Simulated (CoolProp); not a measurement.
A single-stage vapour-compression cycle with the fluid: evaporating at 263.15 K (dew point), condensing at 313.15 K (bubble point), superheat 8 K, subcooling 5 K, compressor efficiency 0.8, no pressure losses. The same conditions are run with several fluids, on thermodynamics alone (safety and materials aside).

Model: reference Helmholtz-energy equation of state of each fluid (R134a: Tillner-Roth 1994; R227EA: Lemmon 2016; C3F8 (R218): Lemmon 2006; isopentane: Lemmon 2006; R1336mzz(Z): McLinden 2020; R236EA: Rui 2013), in CoolProp.

Q: Rank R134a, R227EA, C3F8 (R218), isopentane, R1336mzz(Z), R236EA by cooling COP, highest first.

A: isopentane (3.60), R1336mzz(Z) (3.54), R236EA (3.45), R134a (3.42), R227EA (3.19), C3F8 (R218) (2.71)

```tsv
fluid	pressure ratio	discharge temperature (K)	refrigerating effect (kJ/kg)	volumetric capacity (kJ/m³)
R134a	5.07	335.3	150	1450
R227EA	5.31	314.3	83.5	879
C3F8 (R218)	4.31	313.1	50.5	1380
isopentane	6.89	322.3	283	202
R1336mzz(Z)	8.59	320.6	136	149
R236EA	6.76	319.4	124	426
```

The compression ends wet for: C3F8 (R218).
